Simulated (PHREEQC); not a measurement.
PHREEQC input (ion-association model, phreeqc.dat):

```
SOLUTION 1
  temp 54
  units mmol/kgw
  pH 7 charge
  Cl 1.9
  Ca 0.95
  F 2.5
  Na 2.652
  S(6) 0.076
END
```

Output (species under 1e-10 mol/kgw left out):

```
Initial solution 1.

-----------------------------Solution composition------------------------------

	Elements           Molality       Moles

	Ca                9.500e-04   9.500e-04
	Cl                1.900e-03   1.900e-03
	F                 2.500e-03   2.500e-03
	Na                2.652e-03   2.652e-03
	S(6)              7.600e-05   7.600e-05

----------------------------Description of solution----------------------------

                                       pH  =   6.987      Charge balance
                                       pe  =   4.000
    Specific Conductance (µS/cm,  54°C)  = 871
                        Density (g/cm³)  =   0.98637
                               Volume (L)  =   1.01404
                        Activity of water  =   1.000
                 Ionic strength (mol/kgw)  =   5.545e-03
                       Mass of water (kg)  =   1.000e+00
                 Total alkalinity (eq/kg)  =   5.517e-19
                       Temperature (°C)  =  54.00
                  Electrical balance (eq)  =   1.427e-14
 Percent error, 100*(Cat-|An|)/(Cat+|An|)  =   0.00
                               Iterations  =   4
                                  Total H  = 1.110124e+02
                                  Total O  = 5.550652e+01

----------------------------Distribution of species----------------------------

                                               Log       Log       Log    mole V
   Species          Molality    Activity  Molality  Activity     Gamma  cm³/mol

   OH-             7.309e-07   6.714e-07    -6.136    -6.173    -0.037     -3.78
   H+              1.111e-07   1.030e-07    -6.954    -6.987    -0.033      0.00
   H2O             5.551e+01   9.999e-01     1.744    -0.000     0.000     18.27
Ca            9.500e-04
   Ca+2            9.428e-04   6.800e-04    -3.026    -3.167    -0.142    -18.09
   CaSO4           7.206e-06   7.215e-06    -5.142    -5.142     0.001      8.27
   CaOH+           1.192e-09   1.096e-09    -8.924    -8.960    -0.036     (0)
Cl            1.900e-03
   Cl-             1.900e-03   1.746e-03    -2.721    -2.758    -0.037     18.23
F             2.500e-03
   F-              2.496e-03   2.293e-03    -2.603    -2.640    -0.037     -1.56
   NaF             3.212e-06   3.216e-06    -5.493    -5.493     0.001      8.04
   HF              6.133e-07   6.141e-07    -6.212    -6.212     0.001     13.43
   HF2-            6.691e-09   6.152e-09    -8.174    -8.211    -0.036     22.68
Na            2.652e-03
   Na+             2.648e-03   2.437e-03    -2.577    -2.613    -0.036     -0.36
   NaF             3.212e-06   3.216e-06    -5.493    -5.493     0.001      8.04
   NaSO4-          7.669e-07   7.069e-07    -6.115    -6.151    -0.035     12.37
S(6)          7.600e-05
   SO4-2           6.803e-05   4.894e-05    -4.167    -4.310    -0.143     16.29
   CaSO4           7.206e-06   7.215e-06    -5.142    -5.142     0.001      8.27
   NaSO4-          7.669e-07   7.069e-07    -6.115    -6.151    -0.035     12.37
   HSO4-           1.071e-09   9.847e-10    -8.970    -9.007    -0.036     41.38

------------------------------Saturation indices-------------------------------

  Phase               SI** log IAP   log K(327 K,   1 atm)

  Fluorite          1.89     -8.45  -10.34  CaF2
  Gypsum           -2.84     -7.48   -4.63  CaSO4:2H2O
  H2(g)           -22.10    -25.24   -3.14  H2
  H2O(g)           -0.83     -0.00    0.83  H2O
  Halite           -6.96     -5.37    1.59  NaCl
  O2(g)           -30.33    -33.37   -3.05  O2

**For a gas, SI = log10(fugacity). Fugacity = pressure * phi / 1 atm.
  For ideal gases, phi = 1.
```

Precipitation was switched off in this run. The solution is supersaturated, for example in Fluorite, so a real one may precipitate; this is no full list. Constants without temperature data keep their 25 °C values here. Rows of some solids may be left out of the saturation table. The pe isn't typed and stays at its default of 4, so the indices of metals, sulfur and redox gases mean little. Solids whose constants lack an enthalpy keep their 25 °C log K in the table.
